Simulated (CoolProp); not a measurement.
A single-stage vapour-compression cycle with R1234yf: evaporating at 217.15 K (dew point), condensing at 243.15 K (bubble point), superheat 0 K, subcooling 2 K, compressor efficiency 0.9, no pressure losses. Each further row changes one setting.

The numbers come from the reference Helmholtz-energy equation of state, Lemmon 2022 in CoolProp.

| case | cooling COP | pressure ratio | discharge temperature (K) | refrigerating effect (kJ/kg) | volumetric capacity (kJ/m³) |
|---|---|---|---|---|---|
| as stated | 6.91 | 3.71 | 250.8 | 166 | 284 |
| evaporating temperature 222.15 K | ? | 2.81 | 248.8 | ? | ? |
| condensing temperature 238.15 K | 8.74 | 2.96 | ? | 172 | 294 |
| subcooling 7 K | 7.16 | 3.71 | 250.8 | 172 | 294 |
| superheat 10 K | 6.89 | 3.71 | 261.1 | 173 | 283 |
| compressor efficiency 0.8 | 6.14 | 3.71 | 254.4 | 166 | 284 |

Q: Fill in the missing entries.

A: 
- evaporating temperature 222.15 K, cooling COP: 8.92
- evaporating temperature 222.15 K, refrigerating effect (kJ/kg): 169
- evaporating temperature 222.15 K, volumetric capacity (kJ/m³): 377
- condensing temperature 238.15 K, discharge temperature (K): 244.8
